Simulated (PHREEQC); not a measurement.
Part of a PHREEQC output (ion-association model, wateq4f.dat) (species under 1e-09 mol/kgw left out):

```
Initial solution 1.

-----------------------------Solution composition------------------------------

	Elements           Molality       Moles

	Al                1.609e-02   1.609e-02
	Ca                8.608e-03   8.608e-03
	Cl                4.453e-02   4.453e-02  Charge balance
	Cu(2)             7.349e-05   7.349e-05
	K                 5.013e-04   5.013e-04
	Mg                8.062e-03   8.062e-03
	Mn(2)             1.611e-03   1.611e-03
	Na                1.005e-01   1.005e-01
	S(6)              7.485e-02   7.485e-02

----------------------------Description of solution----------------------------

                                       pH  =   2.530
                                       pe  =   9.500
                        Activity of water  =   0.996
                 Ionic strength (mol/kgw)  =   1.886e-01
                       Mass of water (kg)  =   1.000e+00
                 Total alkalinity (eq/kg)  =  -8.274e-03
                       Temperature (°C)  =  25.00
                  Electrical balance (eq)  =  -2.512e-15
 Percent error, 100*(Cat-|An|)/(Cat+|An|)  =  -0.00
                               Iterations  =  10
                                  Total H  = 1.110207e+02
                                  Total O  = 5.580560e+01

----------------------------Distribution of species----------------------------

                                               Log       Log       Log    mole V
   Species          Molality    Activity  Molality  Activity     Gamma  cm³/mol

   H+              3.690e-03   2.951e-03    -2.433    -2.530    -0.097      0.00
   H2O             5.551e+01   9.961e-01     1.744    -0.002     0.000     18.07
Al            1.609e-02
   AlSO4+          1.062e-02   7.785e-03    -1.974    -2.109    -0.135     (0)
   Al(SO4)2-       3.856e-03   2.827e-03    -2.414    -2.549    -0.135     (0)
   Al+3            1.600e-03   2.144e-04    -2.796    -3.669    -0.873     (0)
   AlHSO4+2        6.476e-06   2.037e-06    -5.189    -5.691    -0.502     (0)
   AlOH+2          2.276e-06   7.188e-07    -5.643    -6.143    -0.500     (0)
   Al(OH)2+        2.537e-09   1.902e-09    -8.596    -8.721    -0.125     (0)
Ca            8.608e-03
   Ca+2            4.965e-03   1.622e-03    -2.304    -2.790    -0.486     (0)
   CaSO4           3.557e-03   3.715e-03    -2.449    -2.430     0.019     (0)
   CaHSO4+         8.576e-05   6.423e-05    -4.067    -4.192    -0.126     (0)
Cl            4.453e-02
   Cl-             4.447e-02   3.185e-02    -1.352    -1.497    -0.145     (0)
   MnCl+           5.484e-05   4.072e-05    -4.261    -4.390    -0.129     (0)
   CuCl+           1.624e-06   1.174e-06    -5.789    -5.930    -0.141     (0)
   MnCl2           5.421e-07   5.662e-07    -6.266    -6.247     0.019     (0)
   CuCl2           1.923e-08   2.008e-08    -7.716    -7.697     0.019     (0)
   MnCl3-          6.690e-09   4.967e-09    -8.175    -8.304    -0.129     (0)
Cu(2)         7.349e-05
   Cu+2            4.111e-05   1.369e-05    -4.386    -4.863    -0.477     (0)
   CuSO4           3.074e-05   3.210e-05    -4.512    -4.493     0.019     (0)
   CuCl+           1.624e-06   1.174e-06    -5.789    -5.930    -0.141     (0)
   CuCl2           1.923e-08   2.008e-08    -7.716    -7.697     0.019     (0)
K             5.013e-04
   K+              4.654e-04   3.334e-04    -3.332    -3.477    -0.145     (0)
   KSO4-           3.587e-05   2.689e-05    -4.445    -4.570    -0.125     (0)
Mg            8.062e-03
   Mg+2            4.251e-03   1.478e-03    -2.371    -2.830    -0.459     (0)
   MgSO4           3.810e-03   3.980e-03    -2.419    -2.400     0.019     (0)
Mn(2)         1.611e-03
   Mn+2            9.420e-04   3.138e-04    -3.026    -3.503    -0.477     (0)
   MnSO4           6.135e-04   6.408e-04    -3.212    -3.193     0.019     (0)
   MnCl+           5.484e-05   4.072e-05    -4.261    -4.390    -0.129     (0)
   MnCl2           5.421e-07   5.662e-07    -6.266    -6.247     0.019     (0)
   MnCl3-          6.690e-09   4.967e-09    -8.175    -8.304    -0.129     (0)
Na            1.005e-01
   Na+             9.503e-02   7.096e-02    -1.022    -1.149    -0.127     (0)
   NaSO4-          5.447e-03   4.083e-03    -2.264    -2.389    -0.125     (0)
S(6)          7.485e-02
   SO4-2           3.843e-02   1.148e-02    -1.415    -1.940    -0.525     (0)
   AlSO4+          1.062e-02   7.785e-03    -1.974    -2.109    -0.135     (0)
   NaSO4-          5.447e-03   4.083e-03    -2.264    -2.389    -0.125     (0)
   HSO4-           4.495e-03   3.295e-03    -2.347    -2.482    -0.135     (0)
   Al(SO4)2-       3.856e-03   2.827e-03    -2.414    -2.549    -0.135     (0)
   MgSO4           3.810e-03   3.980e-03    -2.419    -2.400     0.019     (0)
   CaSO4           3.557e-03   3.715e-03    -2.449    -2.430     0.019     (0)
   MnSO4           6.135e-04   6.408e-04    -3.212    -3.193     0.019     (0)
   CaHSO4+         8.576e-05   6.423e-05    -4.067    -4.192    -0.126     (0)
   KSO4-           3.587e-05   2.689e-05    -4.445    -4.570    -0.125     (0)
   CuSO4           3.074e-05   3.210e-05    -4.512    -4.493     0.019     (0)
   AlHSO4+2        6.476e-06   2.037e-06    -5.189    -5.691    -0.502     (0)

------------------------------Saturation indices-------------------------------

  Phase               SI** log IAP   log K(298 K,   1 atm)

  Al(OH)3(a)       -6.88      3.92   10.80  Al(OH)3
  AlumK            -5.88    -11.05   -5.17  KAl(SO4)2:12H2O
  Alunite          -1.79     -3.19   -1.40  KAl3(SO4)2(OH)6
  Antlerite       -14.71     -6.42    8.29  Cu3(OH)4SO4
  Atacamite       -10.98     -3.64    7.34  Cu2(OH)3Cl
  Basaluminite    -14.03      8.67   22.70  Al4(OH)10SO4
  Birnessite      -17.99     25.61   43.60  MnO2
  Boehmite         -4.67      3.92    8.58  AlOOH
  Brochantite     -21.56     -6.22   15.34  Cu4(OH)6SO4
  Brucite         -14.61      2.23   16.84  Mg(OH)2
  Chalcanthite     -4.17     -6.81   -2.64  CuSO4:5H2O
  Cu(OH)2          -8.45      0.19    8.64  Cu(OH)2
  CuOCuSO4        -18.14     -6.61   11.53  CuO:CuSO4
  CuSO4            -9.81     -6.80    3.01  CuSO4
  Diaspore         -2.96      3.92    6.88  AlOOH
  Epsomite         -2.64     -4.78   -2.14  MgSO4:7H2O
  Gibbsite         -4.19      3.92    8.11  Al(OH)3
  Gypsum           -0.15     -4.73   -4.58  CaSO4:2H2O
  H2(g)           -24.06    -27.21   -3.15  H2
  H2O(g)           -1.51     -0.00    1.51  H2O
  Halite           -4.23     -2.65    1.58  NaCl
  Hausmannite     -32.31     28.72   61.03  Mn3O4
  Jurbanite         0.15     -3.08   -3.23  AlOHSO4
  Langite         -23.02     -6.23   16.79  Cu4(OH)6SO4:H2O
  Manganite       -11.76     13.58   25.34  MnOOH
  Melanothallite  -11.59     -7.86    3.73  CuCl2
  Mirabilite       -3.14     -4.25   -1.11  Na2SO4:10H2O
  MnCl2:4H2O       -9.21     -6.50    2.71  MnCl2:4H2O
  MnSO4            -8.11     -5.44    2.67  MnSO4
  Nsutite         -16.95     25.61   42.56  MnO2
  O2(g)           -35.07    -37.96   -2.89  O2
  Portlandite     -20.53      2.27   22.80  Ca(OH)2
  Pyrochroite     -13.65      1.55   15.20  Mn(OH)2
  Pyrolusite      -15.77     25.61   41.38  MnO2
  Tenorite         -7.43      0.19    7.62  CuO
  Thenardite       -4.06     -4.24   -0.18  Na2SO4

**For a gas, SI = log10(fugacity). Fugacity = pressure * phi / 1 atm.
  For ideal gases, phi = 1.
```

Question: What share of the S does its main species hold, and what mean charge does dissolved S carry?

Answer: SO4-2 holds 51 % of the S; over all its species the charge per S is -1.07.

No solid was allowed to form. Rows of some solids may be left out of the saturation table.
